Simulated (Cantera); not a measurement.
Feed: 1 mol CO, 0.011 mol NH3, equilibrated at 120 Pa.

These are equilibrium values from Cantera (NASA tables, ideal gas, pure condensed phases), not measurements of a reactor. Candidate condensed phases: C, C6H6, C7H8, C8H18, H2O; 136 gas species. Equilibrium is a limit: real reactors are often held back by kinetics, nucleation or transport. All values below are at 2452 °C.

Base state: CO 0.963, H 0.0312, N2 0.00529, H2 0.000300 (mole fractions); condensed: gas only.

Question: What changes in the equilibrium state with this change: NH3 from 0.011 to 0.15 mol?

Answer: 
| species | before | after |
|---|---|---|
| CO | 0.963 | 0.669 |
| H | 0.0312 | 0.260 |
| N2 | 0.00529 | 0.0502 |
| H2 | 0.000300 | 0.0208 |
| N | 4.16e-6 | 1.28e-5 |
